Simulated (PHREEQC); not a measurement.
Part of a PHREEQC output (ion-association model, wateq4f.dat) (species under 1e-09 mol/kgw left out):

```
Initial solution 1.

-----------------------------Solution composition------------------------------

	Elements           Molality       Moles

	As(5)             1.800e-03   1.800e-03
	Na                3.600e-03   3.600e-03

----------------------------Description of solution----------------------------

                                       pH  =   8.320      Charge balance
                                       pe  =   4.000
                        Activity of water  =   1.000
                 Ionic strength (mol/kgw)  =   5.335e-03
                       Mass of water (kg)  =   1.000e+00
                 Total alkalinity (eq/kg)  =   1.800e-03
                       Temperature (°C)  =  85.00
                  Electrical balance (eq)  =  -5.982e-16
 Percent error, 100*(Cat-|An|)/(Cat+|An|)  =  -0.00
                               Iterations  =   6
                                  Total H  = 1.110144e+02
                                  Total O  = 5.551349e+01

----------------------------Distribution of species----------------------------

                                               Log       Log       Log    mole V
   Species          Molality    Activity  Molality  Activity     Gamma  cm³/mol

   OH-             6.918e-05   6.326e-05    -4.160    -4.199    -0.039     (0)
   H+              5.180e-09   4.784e-09    -8.286    -8.320    -0.035      0.00
   H2O             5.551e+01   9.999e-01     1.744    -0.000     0.000     18.60
As(5)         1.800e-03
   HAsO4-2         1.722e-03   1.209e-03    -2.764    -2.918    -0.154     (0)
   H2AsO4-         7.347e-05   6.725e-05    -4.134    -4.172    -0.038     (0)
   AsO4-3          4.291e-06   1.935e-06    -5.367    -5.713    -0.346     (0)
Na            3.600e-03
   Na+             3.600e-03   3.298e-03    -2.444    -2.482    -0.038     (0)

------------------------------Saturation indices-------------------------------

  Phase               SI** log IAP   log K(358 K,   1 atm)

  As2O5(cr)       -27.27    -19.97    7.30  As2O5
  H2(g)           -24.64    -28.01   -3.37  H2
  H2O(g)           -0.22     -0.00    0.22  H2O
  O2(g)           -17.14    -20.25   -3.11  O2

**For a gas, SI = log10(fugacity). Fugacity = pressure * phi / 1 atm.
  For ideal gases, phi = 1.
```

Q: What share of the As does its main species hold, and what mean charge does dissolved As carry?

A: HAsO4-2 holds 96 % of the As; over all its species the charge per As is -1.96.

This is a speciation only: nothing precipitates in the calculation. Complexes and solids missing from the database can't appear. At this temperature some constants are extrapolated from 25 °C, and those without enthalpy data are left unchanged. Rows of some solids may be left out of the saturation table. The pe isn't typed and stays at its default of 4, so the indices of metals, sulfur and redox gases mean little. Solids whose constants lack an enthalpy keep their 25 °C log K in the table.
